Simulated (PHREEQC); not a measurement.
PHREEQC input (ion-association model, phreeqc.dat):

```
SOLUTION 1
  temp 32
  units mmol/kgw
  pH 7 charge
  S(6) 0.071
  Ca 0.071
END
```

Output (species under 1e-12 mol/kgw left out):

```
Initial solution 1.

-----------------------------Solution composition------------------------------

	Elements           Molality       Moles

	Ca                7.100e-05   7.100e-05
	S(6)              7.100e-05   7.100e-05

----------------------------Description of solution----------------------------

                                       pH  =   6.887      Charge balance
                                       pe  =   4.000
    Specific Conductance (µS/cm,  32°C)  = 22
                        Density (g/cm³)  =   0.99503
                               Volume (L)  =   1.00500
                        Activity of water  =   1.000
                 Ionic strength (mol/kgw)  =   2.810e-04
                       Mass of water (kg)  =   1.000e+00
                 Total alkalinity (eq/kg)  =   7.349e-18
                       Temperature (°C)  =  32.00
                  Electrical balance (eq)  =  -6.580e-16
 Percent error, 100*(Cat-|An|)/(Cat+|An|)  =  -0.00
                               Iterations  =   3
                                  Total H  = 1.110124e+02
                                  Total O  = 5.550650e+01

----------------------------Distribution of species----------------------------

                                               Log       Log       Log    mole V
   Species          Molality    Activity  Molality  Activity     Gamma  cm³/mol

   OH-             1.332e-07   1.306e-07    -6.876    -6.884    -0.008     -3.92
   H+              1.323e-07   1.298e-07    -6.879    -6.887    -0.008      0.00
   H2O             5.551e+01   1.000e+00     1.744    -0.000     0.000     18.11
Ca            7.100e-05
   Ca+2            7.021e-05   6.498e-05    -4.154    -4.187    -0.034    -18.16
   CaSO4           7.901e-07   7.902e-07    -6.102    -6.102     0.000      7.74
   CaOH+           8.472e-11   8.309e-11   -10.072   -10.080    -0.008     (0)
S(6)          7.100e-05
   SO4-2           7.021e-05   6.497e-05    -4.154    -4.187    -0.034     15.19
   CaSO4           7.901e-07   7.902e-07    -6.102    -6.102     0.000      7.74
   HSO4-           9.779e-10   9.591e-10    -9.010    -9.018    -0.008     40.66

------------------------------Saturation indices-------------------------------

  Phase               SI** log IAP   log K(305 K,   1 atm)

  Gypsum           -3.79     -8.37   -4.59  CaSO4:2H2O
  H2(g)           -21.84    -24.95   -3.12  H2
  H2O(g)           -1.33     -0.00    1.33  H2O
  O2(g)           -37.33    -40.27   -2.94  O2

**For a gas, SI = log10(fugacity). Fugacity = pressure * phi / 1 atm.
  For ideal gases, phi = 1.
```

Precipitation was switched off in this run. Rows of some solids may be left out of the saturation table. The pe isn't typed and stays at its default of 4, so the indices of metals, sulfur and redox gases mean little. Solids whose constants lack an enthalpy keep their 25 °C log K in the table.
